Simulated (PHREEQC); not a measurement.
PHREEQC input (ion-association model, wateq4f.dat):

```
SOLUTION 1
  temp 72
  units mmol/kgw
  pH 7 charge
  Ca 1.9
  Se(4) 1.4
  Na 2.8
  S(6) 0.32
END
```

Output:

```
Initial solution 1.

-----------------------------Solution composition------------------------------

	Elements           Molality       Moles

	Ca                1.900e-03   1.900e-03
	Na                2.800e-03   2.800e-03
	S(6)              3.200e-04   3.200e-04
	Se(4)             1.400e-03   1.400e-03

----------------------------Description of solution----------------------------

                                       pH  =  10.222      Charge balance
                                       pe  =   4.000
                        Activity of water  =   1.000
                 Ionic strength (mol/kgw)  =   9.958e-03
                       Mass of water (kg)  =   1.000e+00
                 Total alkalinity (eq/kg)  =   3.160e-03
                       Temperature (°C)  =  72.00
                  Electrical balance (eq)  =  -2.225e-13
 Percent error, 100*(Cat-|An|)/(Cat+|An|)  =  -0.00
                               Iterations  =   7
                                  Total H  = 1.110156e+02
                                  Total O  = 5.551488e+01

----------------------------Distribution of species----------------------------

                                               Log       Log       Log    mole V
   Species          Molality    Activity  Molality  Activity     Gamma  cm³/mol

   OH-             3.175e-03   2.829e-03    -2.498    -2.548    -0.050     (0)
   H+              6.617e-11   5.994e-11   -10.179   -10.222    -0.043      0.00
   H2O             5.551e+01   9.998e-01     1.744    -0.000     0.000     18.45
Ca            1.900e-03
   Ca+2            1.839e-03   1.187e-03    -2.735    -2.925    -0.190     (0)
   CaSO4           5.758e-05   5.771e-05    -4.240    -4.239     0.001     (0)
   CaOH+           3.659e-06   3.287e-06    -5.437    -5.483    -0.047     (0)
   CaHSO4+         5.077e-14   4.533e-14   -13.294   -13.344    -0.049     (0)
H(0)          3.388e-32
   H2              1.694e-32   1.698e-32   -31.771   -31.770     0.001     (0)
Na            2.800e-03
   Na+             2.797e-03   2.501e-03    -2.553    -2.602    -0.049     (0)
   NaSO4-          3.015e-06   2.703e-06    -5.521    -5.568    -0.047     (0)
O(0)          3.653e-16
   O2              1.827e-16   1.831e-16   -15.738   -15.737     0.001     (0)
S(6)          3.200e-04
   SO4-2           2.594e-04   1.667e-04    -3.586    -3.778    -0.192     (0)
   CaSO4           5.758e-05   5.771e-05    -4.240    -4.239     0.001     (0)
   NaSO4-          3.015e-06   2.703e-06    -5.521    -5.568    -0.047     (0)
   HSO4-           3.552e-12   3.176e-12   -11.450   -11.498    -0.049     (0)
   CaHSO4+         5.077e-14   4.533e-14   -13.294   -13.344    -0.049     (0)
Se(4)         1.400e-03
   SeO3-2          1.381e-03   8.781e-04    -2.860    -3.056    -0.197     (0)
   HSeO3-          1.864e-05   1.664e-05    -4.730    -4.779    -0.049     (0)
   H2SeO3          5.598e-13   5.610e-13   -12.252   -12.251     0.001     (0)

------------------------------Saturation indices-------------------------------

  Phase               SI** log IAP   log K(345 K,   1 atm)

  CaSeO3           -0.38     -5.98   -5.60  CaSeO3
  Gypsum           -2.00     -6.70   -4.70  CaSO4:2H2O
  H2(g)           -28.44    -31.77   -3.33  H2
  H2O(g)           -0.46     -0.00    0.46  H2O
  Mirabilite       -9.76     -8.98    0.78  Na2SO4:10H2O
  O2(g)           -12.64    -15.74   -3.09  O2
  Portlandite      -2.19     17.52   19.71  Ca(OH)2
  SeO2            -15.12    -23.50   -8.38  SeO2
  Thenardite       -8.75     -8.98   -0.24  Na2SO4

**For a gas, SI = log10(fugacity). Fugacity = pressure * phi / 1 atm.
  For ideal gases, phi = 1.
```

Precipitation was switched off in this run. Complexes and solids missing from the database can't appear. Constants without temperature data keep their 25 °C values here. Rows of some solids may be left out of the saturation table. The pe isn't typed and stays at its default of 4, so the indices of metals, sulfur and redox gases mean little. Solids whose constants lack an enthalpy keep their 25 °C log K in the table.
